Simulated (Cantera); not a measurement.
**Si + H2O + H2 + N2O (thermal oxidation and active oxidation of silicon)**

Charge: 1 mol Si, 0.55 mol H2O, a varied amount of H2, 0.012 mol N2O, at 3.20 Pa.

Equilibrium computed with Cantera from the NASA thermochemical tables; the gas is ideal and each condensed phase is pure. Candidate condensed phases: H2O, Si, SiO2, Si2N2O, Si3N4; 35 gas species. Mutual solubility and eutectic melting of coexisting phases are not modelled. The tables hold silica as quartz up to 1696 K and as liquid above; real silica turns to tridymite and cristobalite and melts near 1996 K. Kinetics and transport are ignored.

Question: Map the stable condensed phases over T = 900, 1000, 1100, 1200, 1300, 1400, 1500, 1600, 1700, 1800, 1900, 2000, 2100 K and n(H2) in mol = 19, 23, 28, 34, 42, 51, 61, 75, 91.

Answer: 
```
T in K \ n(H2) in mol
         19 23 28 34 42 51 61 75 91
   2100   A  A  A  A  A  A  A  A  A
   2000   A  A  A  A  A  A  A  A  A
   1900   A  A  A  A  A  A  A  A  A
   1800   A  A  A  A  A  A  A  A  A
   1700   A  A  A  A  A  A  A  A  A
   1600   B  B  B  B  B  B  B  B  B
   1500   B  B  B  B  B  B  B  B  B
   1400   B  B  B  B  B  B  B  B  B
   1300   C  C  C  C  C  C  C  B  B
   1200   D  D  D  C  C  C  C  C  C
   1100   D  D  D  D  D  D  D  D  D
   1000   D  D  D  D  D  D  D  D  D
    900   D  D  D  D  D  D  D  D  D
```
A: gas only; B: Si; C: Si + Si2N2O; D: Si + SiO2 + Si2N2O.
